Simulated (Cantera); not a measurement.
# Reactions in the system H-O-Zr

Standard-state values (1 bar) from the NASA 1993 polynomials, evaluated with Cantera. Values are per mole of reaction as written; species without (g) are pure solids or liquids, kept so even where they would boil at 1 bar.

2 H2O2(g) + Zr → 2 H2O(g) + ZrO2(g)

| T (K) | ΔH° (kJ) | ΔS° (J/K) | ΔG° (kJ) | log10 K | condensed phases |
|---|---|---|---|---|---|
| 2050 | -525.9 | 119.6 | -771.0 | 19.64 | Zr(β) |
| 2100 | -527.0 | 119.0 | -776.9 | 19.33 | Zr(β) |
| 2150 | -549.2 | 108.6 | -782.6 | 19.01 | Zr(l) |
| 2200 | -550.6 | 107.9 | -788.1 | 18.71 | Zr(l) |
| 2250 | -552.0 | 107.3 | -793.4 | 18.42 | Zr(l) |
| 2300 | -553.4 | 106.7 | -798.8 | 18.14 | Zr(l) |
| 2350 | -554.8 | 106.1 | -804.1 | 17.87 | Zr(l) |
